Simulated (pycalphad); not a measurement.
All values are pycalphad results on the COST 507 light-alloy database (1999) (1 atm), not direct measurements. The data set is of 1999 and partly superseded. Amounts are mole fractions of atoms.

Q: Give the equilibrium state of Al-23.63Si-3.074C (wt.%) at 752 °C.

A: liquid, fraction 0.866, with 18.3 Si, <0.01 C wt.%; CSI, fraction 0.134, with 70.0 Si, 30.0 C wt.%.

Q: Give the equilibrium state of Al-23.63Si-3.074C (wt.%) at 827 °C.

A: liquid, fraction 0.863, with 19.4 Si, <0.01 C wt.%; CSI, fraction 0.111, with 70.0 Si, 30.0 C wt.%; AL4SIC4, fraction 0.026, with 15.3 Si, 26.1 C wt.%.

Database names, with the compositions (at.%) that they take in these runs: AL4SIC4: Al 44 C 44 Si 11; CSI: Si 50 C 50.
